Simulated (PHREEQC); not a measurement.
Synthetic water in mmol/kgw, 58 °C, pH 6.92:

```tsv
constituent	mmol/kgw
Na	52.7
K	2.59
Ca	8.81
Mg	3.98
Cl	72.2
S(6)	3.9
Alkalinity (meq/kgw)	0.0808
Ba	0.011
Br	0.678
```

Valence states are taken as typed.

Computed with PHREEQC (Pitzer model, pitzer.dat).

No solid was allowed to form.

Question: What specific conductance does the model give?

Answer: specific conductance 15500 µS/cm.

Question: In which forms is C present?

Answer: HCO3- 84 %, CO2 16 % of the C.

The solution is supersaturated, for example in Barite, so a real one may precipitate; this is no full list. Species that the database lacks are ignored. Away from 25 °C the constants follow the database's enthalpies or fits; those with neither stay at their 25 °C values.
